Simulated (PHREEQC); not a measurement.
Part of a PHREEQC output (Pitzer model, pitzer.dat) (species under 1e-09 mol/kgw left out):

```
Initial solution 1.

-----------------------------Solution composition------------------------------

	Elements           Molality       Moles

	Cl                1.300e-01   1.300e-01
	K                 7.000e-02   7.000e-02
	Na                1.300e-01   1.300e-01
	S(6)              5.750e-01   5.750e-01

----------------------------Description of solution----------------------------

                                       pH  =   0.260      Charge balance
                                       pe  =   4.000
    Specific Conductance (µS/cm,  25°C)  = 178444
                        Density (g/cm³)  =   1.03887
                               Volume (L)  =   1.02675
                        Activity of water  =   0.975
                 Ionic strength (mol/kgw)  =   9.743e-01
                       Mass of water (kg)  =   1.000e+00
                 Total alkalinity (eq/kg)  =  -1.080e+00
                       Temperature (°C)  =  25.00
                  Electrical balance (eq)  =   1.251e-09
 Percent error, 100*(Cat-|An|)/(Cat+|An|)  =   0.00
                               Iterations  =  21
                         Gamma iterations  =   5
                      Osmotic coefficient  =   0.92428
                         Density of water  =   0.99704
                                  Total H  = 1.120924e+02
                                  Total O  = 5.780622e+01

----------------------------Distribution of species----------------------------

                                                    MacInnes  MacInnes
                                MacInnes       Log       Log       Log    mole V
   Species          Molality    Activity  Molality  Activity     Gamma  cm³/mol

   H+              6.396e-01   5.490e-01    -0.194    -0.260    -0.066      0.00
   H2O             5.551e+01   9.746e-01     1.744    -0.011     0.000     18.07
Cl            1.300e-01
   Cl-             1.300e-01   7.876e-02    -0.886    -1.104    -0.218     18.93
K             7.000e-02
   K+              7.000e-02   4.596e-02    -1.155    -1.338    -0.183      9.83
Na            1.300e-01
   Na+             1.300e-01   1.000e-01    -0.886    -1.000    -0.114     -0.32
S(6)          5.750e-01
   HSO4-           4.404e-01   3.012e-01    -0.356    -0.521    -0.165     41.09
   SO4-2           1.346e-01   5.760e-03    -0.871    -2.240    -1.369     19.19

------------------------------Saturation indices-------------------------------

  Phase               SI** log IAP   log K(298 K,   1 atm)

  Arcanite         -3.04     -4.91   -1.88  K2SO4
  Glaserite        -5.69     -9.49   -3.80  NaK3(SO4)2
  H2O(g)           -1.51     -0.01    1.50  H2O
  Halite           -3.69     -2.10    1.58  NaCl
  Mirabilite       -3.11     -4.35   -1.24  Na2SO4:10H2O
  Misenite        -17.13    -27.94  -10.81  K8H6(SO4)7
  Sylvite          -3.34     -2.44    0.90  KCl
  Thenardite       -3.94     -4.24   -0.30  Na2SO4

**For a gas, SI = log10(fugacity). Fugacity = pressure * phi / 1 atm.
  For ideal gases, phi = 1.
```

Q: What share of the S does its main species hold, and what mean charge does dissolved S carry?

A: HSO4- holds 77 % of the S; over all its species the charge per S is -1.23.

No solid was allowed to form. Rows of some solids may be left out of the saturation table. The pe isn't typed and stays at its default of 4, so the indices of metals, sulfur and redox gases mean little.
